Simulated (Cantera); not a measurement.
Standard-state values (1 bar) from the NASA 1993 polynomials, evaluated with Cantera. Values are per mole of reaction as written; species without (g) are pure solids or liquids, kept so even where they would boil at 1 bar.

2 H(g) + PbCl₂(g) + F₂(g) → PbF₂ + 2 HCl(g), with ΔH° = -1123.5 kJ and ΔS° = -262.7 J/K at 300 K.

**Question.** How far is the shortcut ΔG° ≈ ΔH°(300 K) − T·ΔS°(300 K) from the full temperature-dependent value at 923, 1023, 1123, 1223, 1323 K?

**Answer.** 
```csv
T (K),shortcut (kJ),full (kJ),difference (kJ),difference in log10 K,condensed phases
923,-881.1,-887.1,6.0,-0.34,PbF₂(s)
1023,-854.8,-863.3,8.5,-0.43,PbF₂(s)
1123,-828.6,-839.9,11.4,-0.53,PbF₂(l)
1223,-802.3,-817.9,15.6,-0.67,PbF₂(l)
1323,-776.0,-796.1,20.1,-0.79,PbF₂(l)
```
The shortcut ignores heat capacities and the phase changes listed.
